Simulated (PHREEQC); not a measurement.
Part of a PHREEQC output (ion-association model, phreeqc.dat) (species under 1e-09 mol/kgw left out):

```
Initial solution 1.

-----------------------------Solution composition------------------------------

	Elements           Molality       Moles

	Cl                3.700e-02   3.700e-02
	F                 2.200e-04   2.200e-04
	Li                3.700e-02   3.700e-02
	Na                2.822e-02   2.822e-02
	S(6)              2.800e-02   2.800e-02

----------------------------Description of solution----------------------------

                                       pH  =   1.845      Charge balance
                                       pe  =   4.000
    Specific Conductance (µS/cm,  25°C)  = 11935
                        Density (g/cm³)  =   1.00068
                               Volume (L)  =   1.00426
                        Activity of water  =   0.998
                 Ionic strength (mol/kgw)  =   9.646e-02
                       Mass of water (kg)  =   1.000e+00
                 Total alkalinity (eq/kg)  =  -2.800e-02
                       Temperature (°C)  =  25.00
                  Electrical balance (eq)  =  -1.858e-13
 Percent error, 100*(Cat-|An|)/(Cat+|An|)  =  -0.00
                               Iterations  =   9
                                  Total H  = 1.110404e+02
                                  Total O  = 5.561822e+01

----------------------------Distribution of species----------------------------

                                               Log       Log       Log    mole V
   Species          Molality    Activity  Molality  Activity     Gamma  cm³/mol

   H+              1.728e-02   1.428e-02    -1.763    -1.845    -0.083      0.00
   H2O             5.551e+01   9.975e-01     1.744    -0.001     0.000     18.07
Cl            3.700e-02
   Cl-             3.700e-02   2.846e-02    -1.432    -1.546    -0.114     18.33
F             2.200e-04
   HF              2.069e-04   2.116e-04    -3.684    -3.675     0.010     12.50
   F-              1.292e-05   9.876e-06    -4.889    -5.005    -0.117     -1.05
   NaF             1.199e-07   1.226e-07    -6.921    -6.911     0.010      7.26
   HF2-            1.024e-08   8.018e-09    -7.990    -8.096    -0.106     22.32
Li            3.700e-02
   Li+             3.605e-02   2.875e-02    -1.443    -1.541    -0.098     -1.15
   LiSO4-          9.478e-04   7.444e-04    -3.023    -3.128    -0.105     (0)
Na            2.822e-02
   Na+             2.741e-02   2.157e-02    -1.562    -1.666    -0.104     -1.10
   NaSO4-          8.114e-04   6.413e-04    -3.091    -3.193    -0.102     16.26
   NaF             1.199e-07   1.226e-07    -6.921    -6.911     0.010      7.26
S(6)          2.800e-02
   SO4-2           1.572e-02   5.931e-03    -1.803    -2.227    -0.423     15.57
   HSO4-           1.052e-02   8.237e-03    -1.978    -2.084    -0.106     40.53
   LiSO4-          9.478e-04   7.444e-04    -3.023    -3.128    -0.105     (0)
   NaSO4-          8.114e-04   6.413e-04    -3.091    -3.193    -0.102     16.26

------------------------------Saturation indices-------------------------------

  Phase               SI** log IAP   log K(298 K,   1 atm)

  H2(g)           -11.74    -14.84   -3.10  H2
  H2O(g)           -1.50     -0.00    1.50  H2O
  Halite           -4.78     -3.21    1.57  NaCl
  O2(g)           -59.81    -62.70   -2.89  O2

**For a gas, SI = log10(fugacity). Fugacity = pressure * phi / 1 atm.
  For ideal gases, phi = 1.
```

Problem. What share of the S does its main species hold, and what mean charge does dissolved S carry?

Solution. SO4-2 holds 56 % of the S; over all its species the charge per S is -1.56.

No solid was allowed to form. Rows of some solids may be left out of the saturation table. The pe isn't typed and stays at its default of 4, so the indices of metals, sulfur and redox gases mean little.
